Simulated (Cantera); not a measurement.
Metals in furnace atmospheres: Pb + NH3 + CO

Charge: 1 mol Pb, 6.6 mol NH3, 6.6 mol CO, at 0.100 bar.

Equilibrium computed with Cantera from the NASA thermochemical tables; the gas is ideal and each condensed phase is pure. Candidate condensed phases: C, C6H6, C7H8, C8H18, H2O, Pb, PbO, PbO2, Pb3O4; 139 gas species. The numbers say what is thermodynamically allowed, not how fast it happens.

From 1023 K to 1223 K the condensed part is C(graphite) + Pb(l). From 1273 K to 1323 K the condensed part is Pb(l). From 1373 K to 1523 K nothing is condensed. The main Pb-bearing gas is Pb throughout.

```csv
T (K),x H2,x CO,x N2,x Pb,x H2O,x CO2,x CH4,x HCN,n C(graphite),n Pb(l)
1023,0.497,0.325,0.168,0.000267,0.00441,0.00377,0.00185,2.15e-6,0.124,0.995
1073,0.498,0.330,0.167,0.000731,0.00213,0.00153,0.00114,4.45e-6,0.0497,0.986
1123,0.498,0.331,0.167,0.00183,0.00109,0.000662,0.000727,8.62e-6,0.0201,0.964
1173,0.497,0.331,0.166,0.00422,0.000584,0.000306,0.000481,1.58e-5,0.00782,0.916
1223,0.495,0.330,0.165,0.00908,0.000328,0.000150,0.000326,2.74e-5,0.00247,0.819
1273,0.490,0.327,0.164,0.0184,0.000192,7.75e-5,0.000224,4.49e-5,0,0.630
1323,0.482,0.321,0.161,0.0352,0.000139,4.99e-5,0.000129,5.84e-5,0,0.279
1373,0.476,0.317,0.159,0.0481,0.000110,3.55e-5,7.34e-5,7.02e-5,0,0
1423,0.476,0.317,0.159,0.0481,9.56e-5,2.81e-5,4.20e-5,7.98e-5,0,0
1473,0.476,0.317,0.159,0.0481,8.81e-5,2.37e-5,2.39e-5,8.58e-5,0,0
1523,0.476,0.317,0.159,0.0481,8.42e-5,2.09e-5,1.36e-5,8.91e-5,0,0
```
x: gas mole fraction; n: condensed amount in mol.
